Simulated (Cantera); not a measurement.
Source: NASA polynomial tables (part measured, part estimated), evaluated in Cantera. Values are per mole of reaction as written; species without (g) are pure solids or liquids, kept so even where they would boil at 1 bar. VO: taken at fixed stoichiometry.

2 H2(g) + V2O4 ⇌ 2 H2O(g) + 2 VO

```tsv
T (K)	ΔH° (kJ)	ΔS° (J/K)	ΔG° (kJ)	log10 K
773	58.9	40.5	27.5	-1.86
873	?	?	?	?
973	?	?	?	?
1073	?	?	?	?
1173	51.5	32.8	13.1	-0.58
1273	50.4	31.8	9.9	-0.41
```

Task: Fill in the missing entries.

Result: 
- 873, ΔH° (kJ): 56.6
- 873, ΔS° (J/K): 37.8
- 873, ΔG° (kJ): 23.6
- 873, log10 K: -1.41
- 973, ΔH° (kJ): 54.6
- 973, ΔS° (J/K): 35.7
- 973, ΔG° (kJ): 19.9
- 973, log10 K: -1.07
- 1073, ΔH° (kJ): 52.9
- 1073, ΔS° (J/K): 34.0
- 1073, ΔG° (kJ): 16.4
- 1073, log10 K: -0.80
